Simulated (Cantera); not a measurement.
Standard-state values (1 bar) from the NASA 1993 polynomials, evaluated with Cantera. Values are per mole of reaction as written; species without (g) are pure solids or liquids, kept so even where they would boil at 1 bar.

2 Cl(g) + PbF2 = 2 F(g) + PbCl2, with ΔH° = 233.7 kJ and ΔS° = 10.2 J/K at 300 K.

How far is the shortcut ΔG° ≈ ΔH°(300 K) − T·ΔS°(300 K) from the full temperature-dependent value at 400, 500, 600, 700, 800, 900, 1000, 1100 K?


```
T (K)  shortcut (kJ)  full (kJ)  difference (kJ)  difference in log10 K   condensed phases
-----  -------------  ---------  ---------------  ---------------------  -----------------
400            229.7      229.6              0.1                  -0.01  PbF2(s), PbCl2(s)
500            228.7      228.4              0.3                  -0.03  PbF2(s), PbCl2(s)
600            227.6      227.1              0.5                  -0.04  PbF2(s), PbCl2(s)
700            226.6      226.5              0.2                  -0.01  PbF2(s), PbCl2(s)
800            225.6      225.7             -0.1                   0.00  PbF2(s), PbCl2(l)
900            224.6      222.9              1.7                  -0.10  PbF2(s), PbCl2(l)
1000           223.6      220.0              3.6                  -0.19  PbF2(s), PbCl2(l)
1100           222.5      216.8              5.7                  -0.27  PbF2(s), PbCl2(l)
```
The shortcut ignores heat capacities and the phase changes listed.
